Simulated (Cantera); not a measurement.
# Thermodynamics of silicon oxide and oxynitride deposition, feed SiCl4 + O2 + H2

A closed system holds: 1 mol SiCl4, a varied amount of O2, 0.71 mol H2, equilibrated at 0.00133 bar.

Method: chemical equilibrium by Gibbs-energy minimisation in Cantera with the NASA 1993 tables (ideal gas, pure condensed phases). Candidate condensed phases: H2O, Si, SiO2; 30 gas species. The tables' values for SiCl3 are old estimates. The tables hold silica as quartz up to 1696 K and as liquid above; real silica turns to tridymite and cristobalite and melts near 1996 K. Equilibrium is a limit: real reactors are often held back by kinetics, nucleation or transport.

Stable condensed phases:

```
T in °C \ n(O2) in mol
         0.054 0.096  0.17   0.3  0.53  0.93   1.6   2.9   5.1   9.1    16
   1550      A     A     A     B     B     B     B     B     B     B     B
   1450      A     A     B     B     B     B     B     B     B     B     B
   1350      A     B     B     B     B     B     B     B     B     B     B
   1250      B     B     B     B     B     B     B     B     B     B     B
   1150      B     B     B     B     B     B     B     B     B     B     B
   1050      B     B     B     B     B     B     B     B     B     B     B
    950      B     B     B     B     B     B     B     B     B     B     B
    850      B     B     B     B     B     B     B     B     B     B     B
    750      B     B     B     B     B     B     B     B     B     B     B
    650      B     B     B     B     B     B     B     B     B     B     B
    550      B     B     B     B     B     B     B     B     B     B     B
    450      B     B     B     B     B     B     B     B     B     B     B
```

A: gas only; B: SiO2.
